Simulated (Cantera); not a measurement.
Input (Python, Cantera) and output of one run.

```python
import numpy as np
import cantera as ct

gas_names = """
    O2 N2
""".split()
cond_names = """
    Ti(b) TiN(s) TiO(b) TiO2(ru) Ti2O3(b) Ti3O5(b) Ti4O7(s)
""".split()


# ... load() reads the species with a 1 bar reference pressure and builds the phases ...
species = {s.name: s for s in load("nasa_gas.yaml", gas_names) + load("nasa_condensed.yaml", cond_names)}
T = 1325
g = {n: (s.thermo.h(T) - T * s.thermo.s(T)) / (ct.gas_constant * T * np.log(10)) for n, s in species.items()}
valid = cond_names  # the entries whose range holds T


def stable(la, lb):
    # potentials (over RT ln 10) of the two non-metals from log10 p(O2) and log10 p(N2) in bar
    mu = {}
    mu["O"] = (g["O2"] + la) / 2
    mu["N"] = (g["N2"] + lb) / 2
    cost = {}
    for n in valid:
        c = species[n].composition
        cost[n] = (g[n] - sum(c.get(e, 0) * m for e, m in mu.items())) / c["Ti"]
    return min(cost, key=cost.get)


results = []
for lb in [0, -0.8, -1.7, -2.5, -3.3, -4.2, -5, -5.8, -6.7, -7.5, -8.3, -9.2, -10]:
    row = [stable(la, lb) for la in [-23, -22, -21, -20, -19, -18, -17, -16, -15, -14, -13, -12, -11, -10, -9, -8, -7, -6, -5, -4, -3, -2, -1, 0]]
    results.append(row)
    print(f"{lb:6.1f}  " + " ".join(f"{valid.index(n):x}" for n in row))
print("key: " + ", ".join(f"{i:x} {n}" for i, n in enumerate(valid)))
```

It prints:

```
   0.0  1 1 1 1 6 3 3 3 3 3 3 3 3 3 3 3 3 3 3 3 3 3 3 3
  -0.8  1 1 1 1 6 3 3 3 3 3 3 3 3 3 3 3 3 3 3 3 3 3 3 3
  -1.7  1 1 1 5 6 3 3 3 3 3 3 3 3 3 3 3 3 3 3 3 3 3 3 3
  -2.5  1 1 5 5 6 3 3 3 3 3 3 3 3 3 3 3 3 3 3 3 3 3 3 3
  -3.3  1 1 5 5 6 3 3 3 3 3 3 3 3 3 3 3 3 3 3 3 3 3 3 3
  -4.2  1 4 5 5 6 3 3 3 3 3 3 3 3 3 3 3 3 3 3 3 3 3 3 3
  -5.0  1 4 5 5 6 3 3 3 3 3 3 3 3 3 3 3 3 3 3 3 3 3 3 3
  -5.8  4 4 5 5 6 3 3 3 3 3 3 3 3 3 3 3 3 3 3 3 3 3 3 3
  -6.7  4 4 5 5 6 3 3 3 3 3 3 3 3 3 3 3 3 3 3 3 3 3 3 3
  -7.5  4 4 5 5 6 3 3 3 3 3 3 3 3 3 3 3 3 3 3 3 3 3 3 3
  -8.3  4 4 5 5 6 3 3 3 3 3 3 3 3 3 3 3 3 3 3 3 3 3 3 3
  -9.2  4 4 5 5 6 3 3 3 3 3 3 3 3 3 3 3 3 3 3 3 3 3 3 3
 -10.0  4 4 5 5 6 3 3 3 3 3 3 3 3 3 3 3 3 3 3 3 3 3 3 3
key: 0 Ti(b), 1 TiN(s), 2 TiO(b), 3 TiO2(ru), 4 Ti2O3(b), 5 Ti3O5(b), 6 Ti4O7(s)
```

Cantera with NASA thermochemical tables; ideal gases at 1 bar, condensed phases pure. TiN, TiO: taken at fixed stoichiometry. Not in the tables: Magnéli phases beyond Ti4O7, Ti2N.
